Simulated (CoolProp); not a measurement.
A single-stage vapour-compression cycle with the fluid: evaporating at 242.15 K (dew point), condensing at 288.15 K (bubble point), superheat 2 K, subcooling 2 K, compressor efficiency 0.75, no pressure losses. The same conditions are run with several fluids, on thermodynamics alone (safety and materials aside).

Model: reference Helmholtz-energy equation of state of each fluid (cis-2-butene: Lemmon 2005; sulfur hexafluoride: Guder 2009; fluoroethane (R161): Wu 2012; 1-butene: Lemmon 2005; ethane: Bücker 2006; ammonia: Gao 2020), in CoolProp.

```json
[
 {"fluid": "cis-2-butene", "cooling COP": "3.44", "pressure ratio": "7.10", "discharge temperature (K)": "321.7", "refrigerating effect (kJ/kg)": "356", "volumetric capacity (kJ/m³)": "214"},
 {"fluid": "sulfur hexafluoride", "cooling COP": "2.70", "pressure ratio": "3.90", "discharge temperature (K)": "296.7", "refrigerating effect (kJ/kg)": "59.9", "volumetric capacity (kJ/m³)": "2310"},
 {"fluid": "fluoroethane (R161)", "cooling COP": "3.32", "pressure ratio": "5.13", "discharge temperature (K)": "333.5", "refrigerating effect (kJ/kg)": "328", "volumetric capacity (kJ/m³)": "1100"},
 {"fluid": "1-butene", "cooling COP": "3.40", "pressure ratio": "6.28", "discharge temperature (K)": "313.6", "refrigerating effect (kJ/kg)": "322", "volumetric capacity (kJ/m³)": "314"},
 {"fluid": "ethane", "cooling COP": "2.64", "pressure ratio": "3.27", "discharge temperature (K)": "320.7", "refrigerating effect (kJ/kg)": "250", "volumetric capacity (kJ/m³)": "4590"},
 {"fluid": "ammonia", "cooling COP": "3.25", "pressure ratio": "6.41", "discharge temperature (K)": "411.8", "refrigerating effect (kJ/kg)": "1170", "volumetric capacity (kJ/m³)": "1140"}
]
```
